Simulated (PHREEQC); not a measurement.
PHREEQC input (ion-association model, phreeqc.dat):

```
SOLUTION 1
  temp 25
  units mmol/kgw
  pH 7 charge
  F 44
  C(4) 37
  Na 74
END
```

Output (species under 1e-12 mol/kgw left out):

```
Initial solution 1.

-----------------------------Solution composition------------------------------

	Elements           Molality       Moles

	C(4)              3.700e-02   3.700e-02
	F                 4.400e-02   4.400e-02
	Na                7.400e-02   7.400e-02

----------------------------Description of solution----------------------------

                                       pH  =   6.872      Charge balance
                                       pe  =   4.000
    Specific Conductance (µS/cm,  25°C)  = 6176
                        Density (g/cm³)  =   1.00085
                               Volume (L)  =   1.00382
                        Activity of water  =   0.997
                 Ionic strength (mol/kgw)  =   7.215e-02
                       Mass of water (kg)  =   1.000e+00
                 Total alkalinity (eq/kg)  =   3.000e-02
                       Total CO2 (mol/kg)  =   3.700e-02
                       Temperature (°C)  =  25.00
                  Electrical balance (eq)  =   3.582e-13
 Percent error, 100*(Cat-|An|)/(Cat+|An|)  =   0.00
                               Iterations  =   6
                                  Total H  = 1.110424e+02
                                  Total O  = 5.561019e+01

----------------------------Distribution of species----------------------------

                                               Log       Log       Log    mole V
   Species          Molality    Activity  Molality  Activity     Gamma  cm³/mol

   H+              1.601e-07   1.343e-07    -6.796    -6.872    -0.076      0.00
   OH-             9.564e-08   7.516e-08    -7.019    -7.124    -0.105     -3.81
   H2O             5.551e+01   9.974e-01     1.744    -0.001     0.000     18.07
C(4)          3.700e-02
   HCO3-           2.919e-02   2.358e-02    -1.535    -1.628    -0.093     25.07
   CO2             7.021e-03   7.138e-03    -2.154    -2.146     0.007     34.43
   NaHCO3          7.560e-04   7.687e-04    -3.121    -3.114     0.007      1.80
   CO3-2           1.935e-05   8.231e-06    -4.713    -5.085    -0.371     -4.34
   NaCO3-          1.111e-05   8.887e-06    -4.954    -5.051    -0.097     -0.47
   (CO2)2          9.199e-07   9.353e-07    -6.036    -6.029     0.007     68.87
F             4.400e-02
   F-              4.289e-02   3.370e-02    -1.368    -1.472    -0.105     -1.09
   NaF             1.106e-03   1.124e-03    -2.956    -2.949     0.007      7.26
   HF              6.677e-06   6.789e-06    -5.175    -5.168     0.007     12.50
   HF2-            1.097e-06   8.778e-07    -5.960    -6.057    -0.097     22.28
Na            7.400e-02
   Na+             7.213e-02   5.798e-02    -1.142    -1.237    -0.095     -1.15
   NaF             1.106e-03   1.124e-03    -2.956    -2.949     0.007      7.26
   NaHCO3          7.560e-04   7.687e-04    -3.121    -3.114     0.007      1.80
   NaCO3-          1.111e-05   8.887e-06    -4.954    -5.051    -0.097     -0.47

------------------------------Saturation indices-------------------------------

  Phase               SI** log IAP   log K(298 K,   1 atm)

  CO2(g)           -0.68     -2.15   -1.47  CO2
  H2(g)           -21.79    -24.89   -3.10  H2
  H2O(g)           -1.50     -0.00    1.50  H2O
  O2(g)           -39.70    -42.59   -2.89  O2

**For a gas, SI = log10(fugacity). Fugacity = pressure * phi / 1 atm.
  For ideal gases, phi = 1.
```

Precipitation was switched off in this run. Species that the database lacks are ignored. Rows of some solids may be left out of the saturation table. The pe isn't typed and stays at its default of 4, so the indices of metals, sulfur and redox gases mean little.
